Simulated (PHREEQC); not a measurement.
PHREEQC input (ion-association model, phreeqc.dat):

```
SOLUTION 1
  temp 25
  units mmol/kgw
  pH 7 charge
  P 13
  K 13
  S(6) 0.44
  Na 1.77
  Cl 0.89
END
```

Output (species under 1e-12 mol/kgw left out):

```
Initial solution 1.

-----------------------------Solution composition------------------------------

	Elements           Molality       Moles

	Cl                8.900e-04   8.900e-04
	K                 1.300e-02   1.300e-02
	Na                1.770e-03   1.770e-03
	P                 1.300e-02   1.300e-02
	S(6)              4.400e-04   4.400e-04

----------------------------Description of solution----------------------------

                                       pH  =   4.691      Charge balance
                                       pe  =   4.000
    Specific Conductance (µS/cm,  25°C)  = 1466
                        Density (g/cm³)  =   0.99835
                               Volume (L)  =   1.00354
                        Activity of water  =   1.000
                 Ionic strength (mol/kgw)  =   1.524e-02
                       Mass of water (kg)  =   1.000e+00
                 Total alkalinity (eq/kg)  =  -4.006e-12
                       Temperature (°C)  =  25.00
                  Electrical balance (eq)  =   1.112e-11
 Percent error, 100*(Cat-|An|)/(Cat+|An|)  =   0.00
                               Iterations  =   9
                                  Total H  = 1.110384e+02
                                  Total O  = 5.555998e+01

----------------------------Distribution of species----------------------------

                                               Log       Log       Log    mole V
   Species          Molality    Activity  Molality  Activity     Gamma  cm³/mol

   H+              2.267e-05   2.039e-05    -4.645    -4.691    -0.046      0.00
   OH-             5.634e-10   4.962e-10    -9.249    -9.304    -0.055     -4.01
   H2O             5.551e+01   9.995e-01     1.744    -0.000     0.000     18.07
Cl            8.900e-04
   Cl-             8.900e-04   7.848e-04    -3.051    -3.105    -0.055     18.16
K             1.300e-02
   K+              1.298e-02   1.144e-02    -1.887    -1.942    -0.055      9.09
   KSO4-           2.310e-05   2.051e-05    -4.636    -4.688    -0.052     34.19
   KHPO4-          8.765e-07   7.782e-07    -6.057    -6.109    -0.052     38.21
Na            1.770e-03
   Na+             1.768e-03   1.565e-03    -2.753    -2.805    -0.053     -1.35
   NaSO4-          2.256e-06   2.003e-06    -5.647    -5.698    -0.052     14.53
   NaHPO4-         1.200e-07   1.065e-07    -6.921    -6.973    -0.052     34.57
P             1.300e-02
   H2PO4-          1.291e-02   1.146e-02    -1.889    -1.941    -0.052     33.31
   HPO4-2          5.653e-05   3.490e-05    -4.248    -4.457    -0.209      7.06
   H3PO4           3.428e-05   3.440e-05    -4.465    -4.463     0.002     47.41
   KHPO4-          8.765e-07   7.782e-07    -6.057    -6.109    -0.052     38.21
   NaHPO4-         1.200e-07   1.065e-07    -6.921    -6.973    -0.052     34.57
   PO4-3           2.372e-12   7.718e-13   -11.625   -12.112    -0.488    -22.48
S(6)          4.400e-04
   SO4-2           4.141e-04   2.553e-04    -3.383    -3.593    -0.210     14.86
   KSO4-           2.310e-05   2.051e-05    -4.636    -4.688    -0.052     34.19
   NaSO4-          2.256e-06   2.003e-06    -5.647    -5.698    -0.052     14.53
   HSO4-           5.727e-07   5.061e-07    -6.242    -6.296    -0.054     40.36

------------------------------Saturation indices-------------------------------

  Phase               SI** log IAP   log K(298 K,   1 atm)

  H2(g)           -17.43    -20.53   -3.10  H2
  H2O(g)           -1.50     -0.00    1.50  H2O
  Halite           -7.48     -5.91    1.57  NaCl
  O2(g)           -48.43    -51.32   -2.89  O2
  Sylvite          -5.95     -5.05    0.90  KCl

**For a gas, SI = log10(fugacity). Fugacity = pressure * phi / 1 atm.
  For ideal gases, phi = 1.
```

Precipitation was switched off in this run. Rows of some solids may be left out of the saturation table. The pe isn't typed and stays at its default of 4, so the indices of metals, sulfur and redox gases mean little.
